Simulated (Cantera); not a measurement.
A perfectly stirred reactor is fed with 49.7 % CH4, 49.2 % CO2, 1.19 % N2, at 100.0 Torr; it is held at 1850 K, and followed from long to short residence time.

Detailed kinetics in Cantera: GRI-Mech 3.0 (53 species, 325 reactions).

x: mole fraction; the columns are a selection and need not sum to one.

| τ (s) | x CH4 | x CO2 | x HO2 | x CO | x H2 | x HCO |
|---|---|---|---|---|---|---|
| 5.0 | 0.00550 | 0.0106 | <1e-12 | 0.461 | 0.452 | ? |
| 2.1 | 0.00828 | 0.0164 | <1e-12 | 0.444 | 0.429 | ? |
| 0.87 | 0.0124 | 0.0254 | <1e-12 | 0.419 | 0.398 | ? |
| 0.36 | 0.0186 | 0.0390 | 1.52e-12 | 0.385 | 0.359 | ? |
| 0.15 | 0.0284 | 0.0603 | 2.73e-12 | 0.342 | 0.317 | ? |
| 0.063 | 0.0450 | 0.0957 | 4.12e-12 | 0.287 | 0.280 | ? |
| 0.026 | 0.0769 | 0.157 | 4.95e-12 | 0.217 | 0.259 | ? |
| 0.011 | 0.131 | 0.244 | 4.56e-12 | 0.139 | 0.250 | ? |
| 0.0045 | 0.212 | 0.338 | 3.18e-12 | 0.0679 | 0.222 | ? |
| 0.0019 | 0.304 | 0.410 | 1.83e-12 | 0.0263 | 0.161 | ? |

What belongs in the gaps?


- 5.0, x HCO: 3.53e-8
- 2.1, x HCO: 3.87e-8
- 0.87, x HCO: 4.71e-8
- 0.36, x HCO: 6.51e-8
- 0.15, x HCO: 9.85e-8
- 0.063, x HCO: 1.55e-7
- 0.026, x HCO: 2.49e-7
- 0.011, x HCO: 4.00e-7
- 0.0045, x HCO: 6.24e-7
- 0.0019, x HCO: 8.00e-7
